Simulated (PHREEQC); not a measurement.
Solution (25 °C): 1.1 mmol/kgw Na2SiO3, 1.5 mmol/kgw NaBr and 0.14 mmol/kgw NaAsO2. Closed to the air; pH follows from the charge balance.

Equilibrium calculation in PHREEQC: ion-association model, wateq4f.dat.

Each row changes one thing in this solution. No solid was allowed to form.

| case | pH | ionic strength (mol/kgw) | H3SiO4- (mol/kgw) | H4SiO4 (mol/kgw) | H2SiO4-2 (mol/kgw) | SI of Quartz (SiO2) |
|---|---|---|---|---|---|---|
| as made | 11.03 | 0.00385 | 0.00103 | 6.06e-5 | 9.17e-6 | -0.24 |
| Na2SiO3 from 0.0011 to 0.00011 mol/kgw | … | 0.00186 | 7.65e-5 | 3.35e-5 | 8.83e-8 | -0.49 |
| NaAsO2 replaced by NaNO3 at the same molality | 11.03 | 0.00385 | 0.00103 | 6.07e-5 | 9.15e-6 | -0.24 |
| diluted 2-fold with water | … | 0.00192 | 0.000492 | 5.53e-5 | 2.22e-6 | -0.28 |
| NaBr replaced by Na2S at the same molality | … | 0.00541 | 0.00105 | 2.78e-5 | 2.13e-5 | -0.58 |
| 0.00017 mol/kgw NaOH added | … | 0.00402 | 0.00104 | 5.35e-5 | 1.05e-5 | -0.29 |
| 4.2e-05 mol/kgw KCl added | 11.03 | 0.00389 | 0.00103 | 6.06e-5 | 9.17e-6 | -0.24 |

Question: Fill in the missing entries.

Answer: 
- Na2SiO3 from 0.0011 to 0.00011 mol/kgw, pH: 10.17
- diluted 2-fold with water, pH: 10.76
- NaBr replaced by Na2S at the same molality, pH: 11.38
- 0.00017 mol/kgw NaOH added, pH: 11.09

The polysulfide entries of wateq4f.dat were taken out for this run.
